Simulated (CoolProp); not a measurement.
A single-stage vapour-compression cycle with R1234ze(E): evaporating at 224.15 K (dew point), condensing at 268.15 K (bubble point), superheat 5 K, subcooling 2 K, compressor efficiency 0.8, no pressure losses. Each further row changes one setting.

Values from CoolProp's reference Helmholtz-energy equation of state, Thol 2016.

| case | cooling COP | pressure ratio | discharge temperature (K) | refrigerating effect (kJ/kg) | volumetric capacity (kJ/m³) |
|---|---|---|---|---|---|
| as stated | 3.46 | 8.09 | 290.3 | 163 | 219 |
| evaporating temperature 229.15 K | 4.08 | 6.07 | 287.4 | 166 | 292 |
| condensing temperature 263.15 K | 4.00 | 6.64 | 284.3 | 169 | 227 |
| subcooling 7 K | 3.60 | 8.09 | 290.3 | 169 | 227 |
| superheat 15 K | 3.47 | 8.09 | 301.3 | 170 | 219 |
| compressor efficiency 0.7 | 3.03 | 8.09 | 297.8 | 163 | 219 |
